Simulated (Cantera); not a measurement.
A closed system holds: 1 mol SiCl4, a varied amount of CH4, 1200 mol H2, at 203 Torr.

Points: T (K) = 1525, 1600, 1675, 1750, 1825, 1900, 1975, 2050, 2125, 2200, 2275; n(CH4) (mol) = 0.36, 0.41, 0.47, 0.54, 0.63, 0.72, 0.83, 0.95, 1.1, 1.3, 1.4, 1.7.

Cantera's Mixture.equilibrate('TP', solver="vcs", rtol=1e-11, max_steps=5000) on the NASA tables stopped like this:

```
ERROR: FAILURE its = 5001!

*******************************************************************************
CanteraError thrown by MultiPhase::equilibrate:
VCS solver failed. Return code: -1
*******************************************************************************
```

Question: What got this run through?

Answer: Several could match; the one computed here: The failure is numerical, not chemical. The same input converged with solver="gibbs", rtol=1e-10, max_steps=50000, and the result passed a check of the equilibrium conditions:
```
   1525       0.36  Si(cr) + SiC(b)
   1525       0.41  Si(cr) + SiC(b)
   1525       0.47  Si(cr) + SiC(b)
   1525       0.54  Si(cr) + SiC(b)
   1525       0.63  Si(cr) + SiC(b)
   1525       0.72  Si(cr) + SiC(b)
   1525       0.83  Si(cr) + SiC(b)
   1525       0.95  Si(cr) + SiC(b)
   1525        1.1  SiC(b)
   1525        1.3  SiC(b)
   1525        1.4  SiC(b)
   1525        1.7  SiC(b)
   1600       0.36  Si(cr) + SiC(b)
   1600       0.41  Si(cr) + SiC(b)
   1600       0.47  Si(cr) + SiC(b)
   1600       0.54  Si(cr) + SiC(b)
   1600       0.63  Si(cr) + SiC(b)
   1600       0.72  Si(cr) + SiC(b)
   1600       0.83  Si(cr) + SiC(b)
   1600       0.95  Si(cr) + SiC(b)
   1600        1.1  SiC(b)
   1600        1.3  SiC(b)
   1600        1.4  SiC(b)
   1600        1.7  C(gr) + SiC(b)
   1675       0.36  Si(cr) + SiC(b)
   1675       0.41  Si(cr) + SiC(b)
   1675       0.47  Si(cr) + SiC(b)
   1675       0.54  Si(cr) + SiC(b)
   1675       0.63  Si(cr) + SiC(b)
   1675       0.72  Si(cr) + SiC(b)
   1675       0.83  Si(cr) + SiC(b)
   1675       0.95  SiC(b)
   1675        1.1  SiC(b)
   1675        1.3  SiC(b)
   1675        1.4  SiC(b)
   1675        1.7  C(gr) + SiC(b)
   1750       0.36  Si(L) + SiC(b)
   1750       0.41  Si(L) + SiC(b)
   1750       0.47  Si(L) + SiC(b)
   1750       0.54  Si(L) + SiC(b)
   1750       0.63  Si(L) + SiC(b)
   1750       0.72  Si(L) + SiC(b)
   1750       0.83  Si(L) + SiC(b)
   1750       0.95  SiC(b)
   1750        1.1  SiC(b)
   1750        1.3  SiC(b)
   1750        1.4  SiC(b)
   1750        1.7  C(gr) + SiC(b)
   1825       0.36  Si(L) + SiC(b)
   1825       0.41  Si(L) + SiC(b)
   1825       0.47  Si(L) + SiC(b)
   1825       0.54  Si(L) + SiC(b)
   1825       0.63  Si(L) + SiC(b)
   1825       0.72  Si(L) + SiC(b)
   1825       0.83  Si(L) + SiC(b)
   1825       0.95  SiC(b)
   1825        1.1  SiC(b)
   1825        1.3  SiC(b)
   1825        1.4  SiC(b)
   1825        1.7  SiC(b)
   1900       0.36  Si(L) + SiC(b)
   1900       0.41  Si(L) + SiC(b)
   1900       0.47  Si(L) + SiC(b)
   1900       0.54  Si(L) + SiC(b)
   1900       0.63  Si(L) + SiC(b)
   1900       0.72  Si(L) + SiC(b)
   1900       0.83  SiC(b)
   1900       0.95  SiC(b)
   1900        1.1  SiC(b)
   1900        1.3  SiC(b)
   1900        1.4  SiC(b)
   1900        1.7  SiC(b)
   1975       0.36  Si(L) + SiC(b)
   1975       0.41  Si(L) + SiC(b)
   1975       0.47  Si(L) + SiC(b)
   1975       0.54  Si(L) + SiC(b)
   1975       0.63  Si(L) + SiC(b)
   1975       0.72  SiC(b)
   1975       0.83  SiC(b)
   1975       0.95  SiC(b)
   1975        1.1  SiC(b)
   1975        1.3  SiC(b)
   1975        1.4  SiC(b)
   1975        1.7  SiC(b)
   2050       0.36  SiC(b)
   2050       0.41  SiC(b)
   2050       0.47  SiC(b)
   2050       0.54  SiC(b)
   2050       0.63  SiC(b)
   2050       0.72  SiC(b)
   2050       0.83  SiC(b)
   2050       0.95  SiC(b)
   2050        1.1  SiC(b)
   2050        1.3  SiC(b)
   2050        1.4  SiC(b)
   2050        1.7  SiC(b)
   2125       0.36  SiC(b)
   2125       0.41  SiC(b)
   2125       0.47  SiC(b)
   2125       0.54  SiC(b)
   2125       0.63  SiC(b)
   2125       0.72  SiC(b)
   2125       0.83  SiC(b)
   2125       0.95  SiC(b)
   2125        1.1  SiC(b)
   2125        1.3  SiC(b)
   2125        1.4  SiC(b)
   2125        1.7  SiC(b)
   2200       0.36  gas only
   2200       0.41  gas only
   2200       0.47  gas only
   2200       0.54  gas only
   2200       0.63  SiC(b)
   2200       0.72  SiC(b)
   2200       0.83  SiC(b)
   2200       0.95  SiC(b)
   2200        1.1  SiC(b)
   2200        1.3  SiC(b)
   2200        1.4  SiC(b)
   2200        1.7  SiC(b)
   2275       0.36  gas only
   2275       0.41  gas only
   2275       0.47  gas only
   2275       0.54  gas only
   2275       0.63  gas only
   2275       0.72  gas only
   2275       0.83  gas only
   2275       0.95  gas only
   2275        1.1  gas only
   2275        1.3  gas only
   2275        1.4  gas only
   2275        1.7  gas only
```

The gas is ideal and each condensed phase is pure. Mutual solubility and eutectic melting of coexisting phases are not modelled. The tables' values for SiCl3 are old estimates.
